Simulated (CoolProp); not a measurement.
A single-stage vapour-compression cycle with the fluid: evaporating at 296.15 K (dew point), condensing at 364.15 K (bubble point), superheat 8 K, subcooling 2 K, compressor efficiency 0.6, no pressure losses. The same conditions are run with several fluids, on thermodynamics alone (safety and materials aside).

Computed with CoolProp (reference Helmholtz-energy equation of state of each fluid (ammonia: Gao 2020; R1234ze(Z): Akasaka 2019; R124: de Vries 1995; n-pentane: Thol 2019; fluoroethane (R161): Wu 2012; R1336mzz(E): Akasaka 2023)).

| fluid | cooling COP | pressure ratio | discharge temperature (K) | refrigerating effect (kJ/kg) | volumetric capacity (kJ/m³) |
|---|---|---|---|---|---|
| ammonia | 1.86 | 5.54 | 510.8 | [?] | 6020 |
| R1234ze(Z) | 1.83 | 6.70 | 392.0 | 123 | 982 |
| R124 | 1.55 | 5.52 | 383.5 | 72.4 | 1550 |
| n-pentane | 1.85 | 7.60 | 375.3 | 218 | 406 |
| fluoroethane (R161) | 1.53 | 4.64 | 412.5 | [?] | 3540 |
| R1336mzz(E) | 1.49 | 6.81 | [?] | 65.9 | [?] |

Some entries are withheld; supply them.


- ammonia, refrigerating effect (kJ/kg): 854
- fluoroethane (R161), refrigerating effect (kJ/kg): 182
- R1336mzz(E), discharge temperature (K): 373.0
- R1336mzz(E), volumetric capacity (kJ/m³): 826
